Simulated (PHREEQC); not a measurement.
PHREEQC input (Pitzer model, pitzer.dat):

```
SOLUTION 1
  temp 83
  units mol/kgw
  pH 7 charge
  C(4) 0.21
  K 0.21
  S(6) 0.14
  Na 0.28
END
```

Output (species under 1e-08 mol/kgw left out):

```
Initial solution 1.

-----------------------------Solution composition------------------------------

	Elements           Molality       Moles

	C(4)              2.100e-01   2.100e-01
	K                 2.100e-01   2.100e-01
	Na                2.800e-01   2.800e-01
	S(6)              1.400e-01   1.400e-01

----------------------------Description of solution----------------------------

                                       pH  =   7.777      Charge balance
                                       pe  =   4.000
    Specific Conductance (µS/cm,  83°C)  = 91842
                        Density (g/cm³)  =   0.99916
                               Volume (L)  =   1.04171
                        Activity of water  =   0.988
                 Ionic strength (mol/kgw)  =   6.339e-01
                       Mass of water (kg)  =   1.000e+00
                 Total alkalinity (eq/kg)  =   2.100e-01
                       Total CO2 (mol/kg)  =   2.100e-01
                       Temperature (°C)  =  83.00
                  Electrical balance (eq)  =   1.178e-10
 Percent error, 100*(Cat-|An|)/(Cat+|An|)  =   0.00
                               Iterations  =  12
                         Gamma iterations  =   4
                      Osmotic coefficient  =   0.78876
                         Density of water  =   0.96989
                                  Total H  = 1.112147e+02
                                  Total O  = 5.669233e+01

----------------------------Distribution of species----------------------------

                                                    MacInnes  MacInnes
                                MacInnes       Log       Log       Log    mole V
   Species          Molality    Activity  Molality  Activity     Gamma  cm³/mol

   OH-             2.793e-05   1.738e-05    -4.554    -4.760    -0.206     -2.85
   H+              3.474e-08   1.672e-08    -7.459    -7.777    -0.318      0.00
   H2O             5.551e+01   9.881e-01     1.744    -0.005     0.000     18.58
C(4)          2.100e-01
   HCO3-           2.022e-01   1.159e-01    -0.694    -0.936    -0.242     27.32
   CO2             3.914e-03   4.278e-03    -2.407    -2.369     0.039     37.60
   CO3-2           3.887e-03   5.051e-04    -2.410    -3.297    -0.886     -0.83
K             2.100e-01
   K+              2.100e-01   1.209e-01    -0.678    -0.918    -0.240     10.72
Na            2.800e-01
   Na+             2.800e-01   1.580e-01    -0.553    -0.801    -0.249      0.91
S(6)          1.400e-01
   SO4-2           1.400e-01   1.472e-02    -0.854    -1.832    -0.978     17.83
   HSO4-           2.373e-07   1.347e-07    -6.625    -6.871    -0.246     42.37

------------------------------Saturation indices-------------------------------

  Phase               SI** log IAP   log K(356 K,   1 atm)

  Arcanite         -2.18     -3.67   -1.48  K2SO4
  Burkeite        -11.00    -11.77   -0.77  Na6CO3(SO4)2
  CO2(g)           -0.46     -2.37   -1.91  CO2
  Glaserite        -4.13     -7.22   -3.09  NaK3(SO4)2
  H2O(g)           -0.29     -0.01    0.28  H2O
  Kalicinite       -2.05    -11.99   -9.94  KHCO3
  Mirabilite       -3.72     -3.49    0.24  Na2SO4:10H2O
  Misenite        -56.02    -66.83  -10.81  K8H6(SO4)7
  Nahcolite        -1.13    -11.87  -10.74  NaHCO3
  Natron           -4.13     -4.95   -0.82  Na2CO3:10H2O
  Thenardite       -2.83     -3.44   -0.61  Na2SO4
  Trona            -5.40    -16.78  -11.38  Na3H(CO3)2:2H2O

**For a gas, SI = log10(fugacity). Fugacity = pressure * phi / 1 atm.
  For ideal gases, phi = 1.
```

This is a speciation only: nothing precipitates in the calculation. Species that the database lacks are ignored. At this temperature some constants are extrapolated from 25 °C, and those without enthalpy data are left unchanged. Rows of some solids may be left out of the saturation table. The pe isn't typed and stays at its default of 4, so the indices of metals, sulfur and redox gases mean little. Solids whose constants lack an enthalpy keep their 25 °C log K in the table.
